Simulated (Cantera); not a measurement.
A Cantera script and what it prints.

```python
import numpy as np
import cantera as ct

gas_names = """
    O2 H2O
""".split()
cond_names = """
    Fe(a) FeO(s) Fe(OH)2(s) Fe(OH)3(s) Fe2O3(s) Fe3O4(s)
""".split()


# ... load() reads the species with a 1 bar reference pressure and builds the phases ...
species = {s.name: s for s in load("nasa_gas.yaml", gas_names) + load("nasa_condensed.yaml", cond_names)}
T = 900
g = {n: (s.thermo.h(T) - T * s.thermo.s(T)) / (ct.gas_constant * T * np.log(10)) for n, s in species.items()}
valid = cond_names  # the entries whose range holds T


def stable(la, lb):
    # potentials (over RT ln 10) of the two non-metals from log10 p(O2) and log10 p(H2O) in bar
    mu = {}
    mu["O"] = (g["O2"] + la) / 2
    mu["H"] = (g["H2O"] + lb - 1 * mu["O"]) / 2
    cost = {}
    for n in valid:
        c = species[n].composition
        cost[n] = (g[n] - sum(c.get(e, 0) * m for e, m in mu.items())) / c["Fe"]
    return min(cost, key=cost.get)


results = []
for lb in [0, -2.5, -4.9, -7.4, -9.8, -12.3, -14.7, -17.2, -19.6, -22.1, -24.5, -27]:
    row = [stable(la, lb) for la in [-42, -39.5, -36.9, -34.4, -31.9, -29.4, -26.8, -24.3, -21.8, -19.2, -16.7, -14.2, -11.6, -9.1, -6.6, -4.1, -1.5, 1]]
    results.append(row)
    print(f"{lb:6.1f}  " + " ".join(f"{valid.index(n):x}" for n in row))
print("key: " + ", ".join(f"{i:x} {n}" for i, n in enumerate(valid)))
```

It prints:

```
   0.0  0 0 0 0 0 0 0 1 1 5 5 5 4 4 4 4 4 4
  -2.5  0 0 0 0 0 0 0 1 1 5 5 5 4 4 4 4 4 4
  -4.9  0 0 0 0 0 0 0 1 1 5 5 5 4 4 4 4 4 4
  -7.4  0 0 0 0 0 0 0 1 1 5 5 5 4 4 4 4 4 4
  -9.8  0 0 0 0 0 0 0 1 1 5 5 5 4 4 4 4 4 4
 -12.3  0 0 0 0 0 0 0 1 1 5 5 5 4 4 4 4 4 4
 -14.7  0 0 0 0 0 0 0 1 1 5 5 5 4 4 4 4 4 4
 -17.2  0 0 0 0 0 0 0 1 1 5 5 5 4 4 4 4 4 4
 -19.6  0 0 0 0 0 0 0 1 1 5 5 5 4 4 4 4 4 4
 -22.1  0 0 0 0 0 0 0 1 1 5 5 5 4 4 4 4 4 4
 -24.5  0 0 0 0 0 0 0 1 1 5 5 5 4 4 4 4 4 4
 -27.0  0 0 0 0 0 0 0 1 1 5 5 5 4 4 4 4 4 4
key: 0 Fe(a), 1 FeO(s), 2 Fe(OH)2(s), 3 Fe(OH)3(s), 4 Fe2O3(s), 5 Fe3O4(s)
```

Standard-state values (1 bar) from the NASA 1993 polynomials, evaluated with Cantera. FeO: taken at fixed stoichiometry. Part of the grid cannot be reached: there another gas would pass 10 bar, or a non-metal would condense.
